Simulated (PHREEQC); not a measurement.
PHREEQC input (ion-association model, wateq4f.dat):

```
SOLUTION 1
  temp 50
  units mmol/kgw
  pH 7 charge
  Br 22
  C(4) 1 CO2(g) -2
END
```

Output (species under 1e-10 mol/kgw left out):

```
Initial solution 1.

-----------------------------Solution composition------------------------------

	Elements           Molality       Moles

	Br                2.200e-02   2.200e-02
	C(4)              1.937e-04   1.937e-04  Equilibrium with CO2(g)

----------------------------Description of solution----------------------------

                                       pH  =   1.712      Charge balance
                                       pe  =   4.000
                        Activity of water  =   0.999
                 Ionic strength (mol/kgw)  =   2.200e-02
                       Mass of water (kg)  =   1.000e+00
                 Total alkalinity (eq/kg)  =  -2.200e-02
                       Total CO2 (mol/kg)  =   1.937e-04
                       Temperature (°C)  =  50.00
                  Electrical balance (eq)  =   1.317e-15
 Percent error, 100*(Cat-|An|)/(Cat+|An|)  =   0.00
                               Iterations  =   8
                                  Total H  = 1.110344e+02
                                  Total O  = 5.550660e+01

----------------------------Distribution of species----------------------------

                                               Log       Log       Log    mole V
   Species          Molality    Activity  Molality  Activity     Gamma  cm³/mol

   H+              2.200e-02   1.939e-02    -1.658    -1.712    -0.055      0.00
   H2O             5.551e+01   9.992e-01     1.744    -0.000     0.000     18.23
Br            2.200e-02
   Br-             2.200e-02   1.892e-02    -1.658    -1.723    -0.066     (0)
C(4)          1.937e-04
   CO2             1.936e-04   1.946e-04    -3.713    -3.711     0.002     (0)
   HCO3-           6.000e-09   5.195e-09    -8.222    -8.284    -0.063     (0)

------------------------------Saturation indices-------------------------------

  Phase               SI** log IAP   log K(323 K,   1 atm)

  CO2(g)           -2.00     -3.71   -1.71  CO2
  H2(g)           -11.42    -14.67   -3.25  H2
  H2O(g)           -0.91     -0.00    0.91  H2O
  O2(g)           -52.56    -55.59   -3.03  O2

**For a gas, SI = log10(fugacity). Fugacity = pressure * phi / 1 atm.
  For ideal gases, phi = 1.
```

Precipitation was switched off in this run. Species that the database lacks are ignored. At this temperature some constants are extrapolated from 25 °C, and those without enthalpy data are left unchanged. Rows of some solids may be left out of the saturation table. The pe isn't typed and stays at its default of 4, so the indices of metals, sulfur and redox gases mean little. Solids whose constants lack an enthalpy keep their 25 °C log K in the table.
